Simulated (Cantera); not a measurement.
Cantera run:

```python
import numpy as np
import cantera as ct

gas_names = """
    H2 H2O2 N2 NH3 O3
""".split()
cond_names = """
    CuO2H2(s) Cu2O(s) Cu2O(L) Cu(cr) Cu(L)
""".split()


def load(file, names, dense=False):
    # The tables refer to 1 bar. Condensed volumes are neglected.
    table = {s.name: s for s in ct.Species.list_from_file(file)}
    out = []
    for n in names:
        d = dict(table[n].input_data)
        d["thermo"] = dict(d["thermo"], **{"reference-pressure": 1e5})
        if dense:
            d["equation-of-state"] = {"model": "constant-volume", "density": "1e6 g/cm^3"}
        out.append(ct.Species.from_dict(d))
    return out


species = {s.name: s for s in load("nasa_gas.yaml", gas_names) + load("nasa_condensed.yaml", cond_names)}
# Each term lists the table entries of one substance; the one whose range holds T is used.
reactions = {
    '4 Cu(OH)2 = H2(g) + 3 H2O2(g) + 2 Cu2O':
        [(-4, ['CuO2H2(s)']), (1, ['H2']), (3, ['H2O2']), (2, ['Cu2O(s)', 'Cu2O(L)'])],
    '3 Cu(OH)2 + N2(g) = 2 NH3(g) + 3 Cu + 2 O3(g)':
        [(-3, ['CuO2H2(s)']), (-1, ['N2']), (2, ['NH3']), (3, ['Cu(cr)', 'Cu(L)']), (2, ['O3'])],
}


def pick(names, T):
    return next(species[n] for n in names if species[n].thermo.min_temp <= T <= species[n].thermo.max_temp)


results = []
for label, terms in reactions.items():
    print(label)
    print("     T/K   dH/kJ  dS/(J/K)   dG/kJ   log10 K")
    for T in [450, 500, 550, 600, 650, 700]:
        used = [(nu, pick(names, T)) for nu, names in terms]
        dH = sum(nu * s.thermo.h(T) for nu, s in used) / 1e6
        dS = sum(nu * s.thermo.s(T) for nu, s in used) / 1e3
        dG = dH - T * dS / 1e3
        logK = -dG * 1e6 / (ct.gas_constant * T * np.log(10))
        results.append((label, T, dH, dS, dG, logK, [s.name for _, s in used]))
        print(f"{T:8g} {dH:8.1f} {dS:8.1f} {dG:8.1f} {logK:8.2f}")
```

It prints:

```
4 Cu(OH)2 = H2(g) + 3 H2O2(g) + 2 Cu2O
     T/K   dH/kJ  dS/(J/K)   dG/kJ   log10 K
     450   1036.7    546.1    790.9   -91.80
     500   1032.0    536.3    763.9   -79.80
     550   1027.3    527.3    737.3   -70.02
     600   1022.5    519.0    711.1   -61.91
     650   1017.7    511.3    685.4   -55.07
     700   1012.8    504.0    660.0   -49.25
3 Cu(OH)2 + N2(g) = 2 NH3(g) + 3 Cu + 2 O3(g)
     T/K   dH/kJ  dS/(J/K)   dG/kJ   log10 K
     450   1529.5    410.1   1345.0  -156.12
     500   1525.3    401.2   1324.7  -138.39
     550   1521.1    393.2   1304.9  -123.92
     600   1516.9    385.9   1285.4  -111.90
     650   1512.7    379.2   1266.3  -101.76
     700   1508.5    372.9   1247.5   -93.09
```

Cantera with NASA thermochemical tables; ideal gases at 1 bar, condensed phases pure. Condensed species are held in their standard states even where they would react or evaporate.
